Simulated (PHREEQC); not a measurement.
0.068 mol of Quartz (SiO2) reacts with 1 kg of water holding 0.37 mmol/kgw NaCl at 25 °C by the database's rate law, with 0.68 m² per mol, salt factor 1.6. O2 is buffered at 0.21 atm. CO2 is held at log p = -0.5 (atm). Solids allowed: Halite. Others were left out.

Base run: PHREEQC, ion-association model, phreeqc.dat. Each further column changes one thing. The table gives dissolved Si (mol/kgw).

```
time (s)     base  surface area ten times larger  temperature from 25 to 40 °C
--------  -------  -----------------------------  ----------------------------
6250000   9.40e-9                        9.39e-8                       5.34e-8
1.25e7    1.88e-8                        1.88e-7                       1.07e-7
2.50e7    3.76e-8                        3.75e-7                       2.14e-7
3.12e7    4.70e-8                        4.68e-7                       2.67e-7
3.75e7    5.64e-8                        5.62e-7                       3.20e-7
5.00e7    7.51e-8                        7.49e-7                       4.27e-7
5.62e7    8.45e-8                        8.42e-7                       4.80e-7
6.88e7    1.03e-7                        1.03e-6                       5.87e-7
7.50e7    1.13e-7                        1.12e-6                       6.40e-7
8.12e7    1.22e-7                        1.21e-6                       6.94e-7
9.38e7    1.41e-7                        1.40e-6                       8.00e-7
1.00e8    1.50e-7                        1.49e-6                       8.53e-7
```

 Constants without temperature data keep their 25 °C values here.
